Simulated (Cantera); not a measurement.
Predominance diagram of Cu at 725 K against the partial pressures of O2 and H2O (log10, bar). Source: NASA polynomial tables (part measured, part estimated), evaluated in Cantera. Candidates: Cu(s), CuO(s), Cu(OH)2(s), Cu2O(s). Only these pure phases compete in this equilibrium. 

```
log p(H2O) \ log p(O2)
        columns: -46, -43.9, -41.8, -39.7, -37.6, -35.5, -33.5, -31.4, -29.3, -27.2, -25.1, -23, -20.9, -18.8, -16.7, -14.6, -12.5, -10.5, -8.4, -6.3, -4.2, -2.1, 0
      1  A A A A A A A A B B B B B B B C C C D D D D D
   -0.7  A A A A A A A B B B B B B B B C C C D D D D D
   -2.4  A A A A A B B B B B B B B B B C C C D D D D D
   -4.1  A A A B B B B B B B B B B B B C C C D D D D D
   -5.9  A A B B B B B B B B B B B B B C C C D D D D D
   -7.6  B B B B B B B B B B B B B B B C C C D D D D D
   -9.3  B B B B B B B B B B B B B B B C C C D D D D D
    -11  B B B B B B B B B B B B B B B C C C D D D D D
  -12.7  B B B B B B B B B B B B B B B C C C D D D D D
  -14.4  B B B B B B B B B B B B B B B C C C D D D D D
  -16.1  B B B B B B B B B B B B B B B C C C D D D D D
  -17.9  B B B B B B B B B B B B B B B C C C D D D D D
  -19.6  B B B B B B B B B B B B B B B C C C D D D D D
  -21.3  B B B B B B B B B B B B B B B C C C D D D D D
    -23  B B B B B B B B B B B B B B B C C C D D D D D
```

A: out of reach (another gas would pass 10 bar, or a non-metal would condense); B: Cu(s); C: Cu2O(s); D: CuO(s).
